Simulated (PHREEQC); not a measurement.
PHREEQC input (ion-association model, phreeqc.dat):

```
SOLUTION 1
  temp 20
  units mmol/kgw
  pH 7 charge
  C(4) 2.5
END
```

Output:

```
Initial solution 1.

-----------------------------Solution composition------------------------------

	Elements           Molality       Moles

	C(4)              2.500e-03   2.500e-03

----------------------------Description of solution----------------------------

                                       pH  =   4.495      Charge balance
                                       pe  =   4.000
    Specific Conductance (µS/cm,  20°C)  = 11
                        Density (g/cm³)  =   0.99823
                               Volume (L)  =   1.00189
                        Activity of water  =   1.000
                 Ionic strength (mol/kgw)  =   3.221e-05
                       Mass of water (kg)  =   1.000e+00
                 Total alkalinity (eq/kg)  =   2.952e-19
                       Total CO2 (mol/kg)  =   2.500e-03
                       Temperature (°C)  =  20.00
                  Electrical balance (eq)  =  -2.952e-19
 Percent error, 100*(Cat-|An|)/(Cat+|An|)  =  -0.00
                               Iterations  =   8
                                  Total H  = 1.110125e+02
                                  Total O  = 5.551125e+01

----------------------------Distribution of species----------------------------

                                               Log       Log       Log    mole V
   Species          Molality    Activity  Molality  Activity     Gamma  cm³/mol

   H+              3.221e-05   3.200e-05    -4.492    -4.495    -0.003      0.00
   OH-             2.153e-10   2.139e-10    -9.667    -9.670    -0.003     -4.35
   H2O             5.551e+01   1.000e+00     1.744    -0.000     0.000     18.05
C(4)          2.500e-03
   CO2             2.468e-03   2.468e-03    -2.608    -2.608     0.000     34.19
   HCO3-           3.221e-05   3.200e-05    -4.492    -4.495    -0.003     24.25
   (CO2)2          9.430e-08   9.430e-08    -7.025    -7.025     0.000     68.37
   CO3-2           4.323e-11   4.211e-11   -10.364   -10.376    -0.011     -5.83
H(0)          1.526e-20
   H2              7.628e-21   7.628e-21   -20.118   -20.118     0.000     28.61
O(0)          0.000e+00
   O2              0.000e+00   0.000e+00   -53.786   -53.786     0.000     29.98

------------------------------Saturation indices-------------------------------

  Phase               SI** log IAP   log K(293 K,   1 atm)

  CO2(g)           -1.20     -2.61   -1.41  CO2
  H2(g)           -17.03    -20.12   -3.09  H2
  H2O(g)           -1.63     -0.00    1.63  H2O
  O2(g)           -50.93    -53.79   -2.85  O2

**For a gas, SI = log10(fugacity). Fugacity = pressure * phi / 1 atm.
  For ideal gases, phi = 1.
```

This is a speciation only: nothing precipitates in the calculation. Complexes and solids missing from the database can't appear. Rows of some solids may be left out of the saturation table. The pe isn't typed and stays at its default of 4, so the indices of metals, sulfur and redox gases mean little.
